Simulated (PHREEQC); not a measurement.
PHREEQC input (ion-association model, phreeqc.dat):

```
SOLUTION_MASTER_SPECIES
  Tma  Tma+  0  Tma  74.145  # tetramethylammonium, taken as a free cation
SOLUTION_SPECIES
  Tma+ = Tma+
    -log_k 0
    -gamma 4.0 0
SOLUTION 1
  temp 80
  units mmol/kgw
  pH 7 charge
  F 46.057
  Tma 0.057
  Cl 0.034
  C(4) 1 CO2(g) -2
END
```

Output (species under 1e-08 mol/kgw left out):

```
Initial solution 1.

-----------------------------Solution composition------------------------------

	Elements           Molality       Moles

	C(4)              1.262e-04   1.262e-04  Equilibrium with CO2(g)
	Cl                3.400e-05   3.400e-05
	F                 4.606e-02   4.606e-02
	Tma               5.700e-05   5.700e-05

----------------------------Description of solution----------------------------

                                       pH  =   2.476      Charge balance
                                       pe  =   4.000
    Specific Conductance (µS/cm,  80°C)  = 3390
                        Density (g/cm³)  =   0.97213
                               Volume (L)  =   1.02963
                        Activity of water  =   0.999
                 Ionic strength (mol/kgw)  =   3.628e-03
                       Mass of water (kg)  =   1.000e+00
                 Total alkalinity (eq/kg)  =  -4.603e-02
                       Total CO2 (mol/kg)  =   1.262e-04
                       Temperature (°C)  =  80.00
                  Electrical balance (eq)  =  -2.264e-13
 Percent error, 100*(Cat-|An|)/(Cat+|An|)  =  -0.00
                               Iterations  =   9
                                  Total H  = 1.110585e+02
                                  Total O  = 5.550647e+01

----------------------------Distribution of species----------------------------

                                               Log       Log       Log    mole V
   Species          Molality    Activity  Molality  Activity     Gamma  cm³/mol

   H+              3.571e-03   3.340e-03    -2.447    -2.476    -0.029      0.00
   H2O             5.551e+01   9.992e-01     1.744    -0.000     0.000     18.54
C(4)          1.262e-04
   CO2             1.262e-04   1.263e-04    -3.899    -3.899     0.000     37.40
   HCO3-           1.862e-08   1.734e-08    -7.730    -7.761    -0.031     25.55
Cl            3.400e-05
   Cl-             3.400e-05   3.159e-05    -4.469    -4.500    -0.032     17.40
F             4.606e-02
   HF              4.192e-02   4.195e-02    -1.378    -1.377     0.000     13.90
   F-              3.046e-03   2.829e-03    -2.516    -2.548    -0.032     -2.64
   HF2-            5.473e-04   5.087e-04    -3.262    -3.294    -0.032     22.31
Tma           5.700e-05
   Tma+            5.700e-05   5.297e-05    -4.244    -4.276    -0.032     (0)

------------------------------Saturation indices-------------------------------

  Phase               SI** log IAP   log K(353 K,   1 atm)

  CO2(g)           -2.00     -3.90   -1.90  CO2	 Pressure   0.0 atm, phi 1.000
  H2(g)           -13.18    -16.30   -3.13  H2
  H2O(g)           -0.33     -0.00    0.33  H2O
  O2(g)           -41.68    -44.79   -3.11  O2

**For a gas, SI = log10(fugacity). Fugacity = pressure * phi / 1 atm.
  For ideal gases, phi = 1.
```

No solid was allowed to form. Species that the database lacks are ignored. (CH3)4N+ isn't in the database: it is added as a free cation with an ion size of 4 Å. Away from 25 °C the constants follow the database's enthalpies or fits; those with neither stay at their 25 °C values. Rows of some solids may be left out of the saturation table. The pe isn't typed and stays at its default of 4, so the indices of metals, sulfur and redox gases mean little. The printed conductance leaves out ions that have no diffusion coefficient in the database. Solids whose constants lack an enthalpy keep their 25 °C log K in the table.
